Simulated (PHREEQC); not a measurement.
PHREEQC input (ion-association model, wateq4f.dat):

```
SOLUTION 1
  temp 20
  units mmol/kgw
  pH 7 charge
  Cl 21.4
  K 20
  Br 34
  Ca 17
  Na 1.4
END
```

Output:

```
Initial solution 1.

-----------------------------Solution composition------------------------------

	Elements           Molality       Moles

	Br                3.400e-02   3.400e-02
	Ca                1.700e-02   1.700e-02
	Cl                2.140e-02   2.140e-02
	K                 2.000e-02   2.000e-02
	Na                1.400e-03   1.400e-03

----------------------------Description of solution----------------------------

                                       pH  =   7.036      Charge balance
                                       pe  =   4.000
                        Activity of water  =   0.998
                 Ionic strength (mol/kgw)  =   7.240e-02
                       Mass of water (kg)  =   1.000e+00
                 Total alkalinity (eq/kg)  =   1.106e-18
                       Temperature (°C)  =  20.00
                  Electrical balance (eq)  =   1.142e-16
 Percent error, 100*(Cat-|An|)/(Cat+|An|)  =   0.00
                               Iterations  =   4
                                  Total H  = 1.110124e+02
                                  Total O  = 5.550622e+01

----------------------------Distribution of species----------------------------

                                               Log       Log       Log    mole V
   Species          Molality    Activity  Molality  Activity     Gamma  cm³/mol

   H+              1.097e-07   9.210e-08    -6.960    -7.036    -0.076      0.00
   OH-             9.351e-08   7.360e-08    -7.029    -7.133    -0.104     (0)
   H2O             5.551e+01   9.984e-01     1.744    -0.001     0.000     18.05
Br            3.400e-02
   Br-             3.400e-02   2.724e-02    -1.469    -1.565    -0.096     (0)
Ca            1.700e-02
   Ca+2            1.700e-02   7.322e-03    -1.770    -2.135    -0.366     (0)
   CaOH+           1.617e-08   1.317e-08    -7.791    -7.880    -0.089     (0)
Cl            2.140e-02
   Cl-             2.140e-02   1.689e-02    -1.670    -1.772    -0.103     (0)
H(0)          1.242e-25
   H2              6.212e-26   6.317e-26   -25.207   -25.200     0.007     (0)
K             2.000e-02
   K+              2.000e-02   1.578e-02    -1.699    -1.802    -0.103     (0)
Na            1.400e-03
   Na+             1.400e-03   1.124e-03    -2.854    -2.949    -0.095     (0)
O(0)          0.000e+00
   O2              0.000e+00   0.000e+00   -43.631   -43.624     0.007     (0)

------------------------------Saturation indices-------------------------------

  Phase               SI** log IAP   log K(293 K,   1 atm)

  H2(g)           -22.07    -25.20   -3.13  H2
  H2O(g)           -1.64     -0.00    1.64  H2O
  Halite           -6.29     -4.72    1.57  NaCl
  O2(g)           -40.77    -43.62   -2.85  O2
  Portlandite     -11.25     11.93   23.19  Ca(OH)2

**For a gas, SI = log10(fugacity). Fugacity = pressure * phi / 1 atm.
  For ideal gases, phi = 1.
```

Precipitation was switched off in this run. Rows of some solids may be left out of the saturation table. The pe isn't typed and stays at its default of 4, so the indices of metals, sulfur and redox gases mean little.
